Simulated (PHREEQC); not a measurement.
Predominance of Cd at 10 °C: total Cd 2e-07 mol/kgw, in an inert sodium salt; pH is set by adding NaOH or an inert acid, and the ionic strength runs from 0.10 to 0.56 mol/kgw over the map. No CO2 enters from the air. The second axis is log10 of total C(4) in mol/kgw; Cd is present as Cd, under 0.21 atm of O2. The run lets Cd(OH)2, Otavite precipitate or redissolve, and no other solid.  Each point names the form that holds most of the Cd.

Computed with PHREEQC (ion-association model, wateq4f.dat).

```
log total C(4) | pH from 1 to 13 in steps of 1
    -1 | A A A A A A A C C C C B D
  -1.5 | A A A A A A A C C C C B D
    -2 | A A A A A A A A C C C B D
  -2.5 | A A A A A A A A C C C B D
    -3 | A A A A A A A A C C B B D
  -3.5 | A A A A A A A A A C B B D
    -4 | A A A A A A A A A A B B D
  -4.5 | A A A A A A A A A A B B D
    -5 | A A A A A A A A A A B B D
  -5.5 | A A A A A A A A A A B B D
    -6 | A A A A A A A A A A B B D
  -6.5 | A A A A A A A A A A B B D
    -7 | A A A A A A A A A A B B D
```

Key: A = Cd+2, B = Cd(OH)2 (solid), C = Otavite (solid), D = Cd(OH)3-.

Phases and species missing from the database can't appear, and slow reactions may keep a real system off this map. Constants without temperature data keep their 25 °C values here.
